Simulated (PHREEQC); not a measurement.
PHREEQC input (ion-association model, phreeqc.dat):

```
SOLUTION 1
  temp 25
  units mol/kgw
  pH 7 charge
  S(6) 0.38
  Mg 0.38
  Cl 0.2
  Fe(2) 0.1
END
```

Output (species under 1e-08 mol/kgw left out):

```
Initial solution 1.

-----------------------------Solution composition------------------------------

	Elements           Molality       Moles

	Cl                2.000e-01   2.000e-01
	Fe(2)             1.000e-01   1.000e-01
	Mg                3.800e-01   3.800e-01
	S(6)              3.800e-01   3.800e-01

----------------------------Description of solution----------------------------

                                       pH  =   5.932      Charge balance
                                       pe  =   4.000
    Specific Conductance (µS/cm,  25°C)  = 29366
                        Density (g/cm³)  =   1.05174
                               Volume (L)  =   1.00635
                        Activity of water  =   0.986
                 Ionic strength (mol/kgw)  =   8.147e-01
                       Mass of water (kg)  =   1.000e+00
                 Total alkalinity (eq/kg)  =  -1.271e-16
                       Temperature (°C)  =  25.00
                  Electrical balance (eq)  =   3.259e-14
 Percent error, 100*(Cat-|An|)/(Cat+|An|)  =   0.00
                               Iterations  =   8
                                  Total H  = 1.110124e+02
                                  Total O  = 5.702622e+01

----------------------------Distribution of species----------------------------

                                               Log       Log       Log    mole V
   Species          Molality    Activity  Molality  Activity     Gamma  cm³/mol

   H+              1.563e-06   1.170e-06    -5.806    -5.932    -0.125      0.00
   OH-             1.435e-08   8.529e-09    -7.843    -8.069    -0.226     -2.40
   H2O             5.551e+01   9.863e-01     1.744    -0.006     0.000     18.07
Cl            2.000e-01
   Cl-             1.973e-01   1.222e-01    -0.705    -0.913    -0.208     18.86
   FeCl+           2.748e-03   2.098e-03    -2.561    -2.678    -0.117     (0)
Fe(2)         1.000e-01
   Fe+2            5.717e-02   1.243e-02    -1.243    -1.905    -0.663    -20.60
   FeSO4           4.007e-02   4.834e-02    -1.397    -1.316     0.081     18.97
   FeCl+           2.748e-03   2.098e-03    -2.561    -2.678    -0.117     (0)
   FeOH+           5.078e-06   3.313e-06    -5.294    -5.480    -0.185     (0)
   FeHSO4+         4.872e-07   3.719e-07    -6.312    -6.430    -0.117     (0)
Mg            3.800e-01
   MgSO4           2.099e-01   2.532e-01    -0.678    -0.597     0.081      5.84
   Mg+2            1.701e-01   4.940e-02    -0.769    -1.306    -0.537    -20.31
   MgOH+           2.171e-07   1.511e-07    -6.663    -6.821    -0.157     (0)
S(6)          3.800e-01
   MgSO4           2.099e-01   2.532e-01    -0.678    -0.597     0.081      5.84
   SO4-2           1.300e-01   2.186e-02    -0.886    -1.660    -0.774     17.80
   FeSO4           4.007e-02   4.834e-02    -1.397    -1.316     0.081     18.97
   HSO4-           3.260e-06   2.488e-06    -5.487    -5.604    -0.117     41.03
   FeHSO4+         4.872e-07   3.719e-07    -6.312    -6.430    -0.117     (0)

------------------------------Saturation indices-------------------------------

  Phase               SI** log IAP   log K(298 K,   1 atm)

  H2(g)           -19.91    -23.01   -3.10  H2
  H2O(g)           -1.51     -0.01    1.50  H2O
  Melanterite      -1.40     -3.61   -2.21  FeSO4:7H2O
  O2(g)           -43.47    -46.37   -2.89  O2

**For a gas, SI = log10(fugacity). Fugacity = pressure * phi / 1 atm.
  For ideal gases, phi = 1.
```

No solid was allowed to form. Ionic strength above about 0.7 mol/kgw puts this run outside the model's range. Rows of some solids may be left out of the saturation table. The pe isn't typed and stays at its default of 4, so the indices of metals, sulfur and redox gases mean little.
